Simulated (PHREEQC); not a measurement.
PHREEQC input (ion-association model, wateq4f.dat):

```
SOLUTION_MASTER_SPECIES
  Tma  Tma+  0  Tma  74.145  # tetramethylammonium, taken as a free cation
SOLUTION_SPECIES
  Tma+ = Tma+
    -log_k 0
    -gamma 4.0 0
  PO4-3 + 3H+ = H3PO4  # constants of phreeqc.dat
    -log_k 21.721
    -delta_h -10.1 kJ
SOLUTION 1
  temp 30
  units mol/kgw
  pH 7 charge
  Tma 0.0078
  P 0.0012
  K 0.0012
END
```

Output:

```
Initial solution 1.

-----------------------------Solution composition------------------------------

	Elements           Molality       Moles

	K                 1.200e-03   1.200e-03
	P                 1.200e-03   1.200e-03
	Tma               7.800e-03   7.800e-03

----------------------------Description of solution----------------------------

                                       pH  =  11.591      Charge balance
                                       pe  =   4.000
                        Activity of water  =   1.000
                 Ionic strength (mol/kgw)  =   1.079e-02
                       Mass of water (kg)  =   1.000e+00
                 Total alkalinity (eq/kg)  =   7.800e-03
                       Temperature (°C)  =  30.00
                  Electrical balance (eq)  =  -7.909e-13
 Percent error, 100*(Cat-|An|)/(Cat+|An|)  =  -0.00
                               Iterations  =  10
                                  Total H  = 1.110196e+02
                                  Total O  = 5.551732e+01

----------------------------Distribution of species----------------------------

                                               Log       Log       Log    mole V
   Species          Molality    Activity  Molality  Activity     Gamma  cm³/mol

   OH-             6.304e-03   5.648e-03    -2.200    -2.248    -0.048     (0)
   H+              2.814e-12   2.562e-12   -11.551   -11.591    -0.041      0.00
   H2O             5.551e+01   9.997e-01     1.744    -0.000     0.000     18.09
H(0)          8.825e-35
   H2              4.413e-35   4.424e-35   -34.355   -34.354     0.001     (0)
K             1.200e-03
   K+              1.199e-03   1.074e-03    -2.921    -2.969    -0.048     (0)
   KHPO4-          1.377e-06   1.241e-06    -5.861    -5.906    -0.045     (0)
O(0)          1.641e-22
   O2              8.206e-23   8.227e-23   -22.086   -22.085     0.001     (0)
P             1.200e-03
   HPO4-2          9.023e-04   5.927e-04    -3.045    -3.227    -0.183     (0)
   PO4-3           2.963e-04   1.151e-04    -3.528    -3.939    -0.411     (0)
   KHPO4-          1.377e-06   1.241e-06    -5.861    -5.906    -0.045     (0)
   H2PO4-          2.639e-08   2.379e-08    -7.579    -7.624    -0.045     (0)
   H3PO4           9.490e-18   9.513e-18   -17.023   -17.022     0.001     (0)
Tma           7.800e-03
   Tma+            7.800e-03   7.000e-03    -2.108    -2.155    -0.047     (0)

------------------------------Saturation indices-------------------------------

  Phase               SI** log IAP   log K(303 K,   1 atm)

  H2(g)           -31.18    -34.35   -3.17  H2
  H2O(g)           -1.38     -0.00    1.38  H2O
  O2(g)           -19.16    -22.08   -2.93  O2

**For a gas, SI = log10(fugacity). Fugacity = pressure * phi / 1 atm.
  For ideal gases, phi = 1.
```

Precipitation was switched off in this run. (CH3)4N+ isn't in the database: it is added as a free cation with an ion size of 4 Å. H3PO4, which wateq4f.dat lacks, is added to it with the constant of phreeqc.dat. Rows of some solids may be left out of the saturation table. The pe isn't typed and stays at its default of 4, so the indices of metals, sulfur and redox gases mean little.
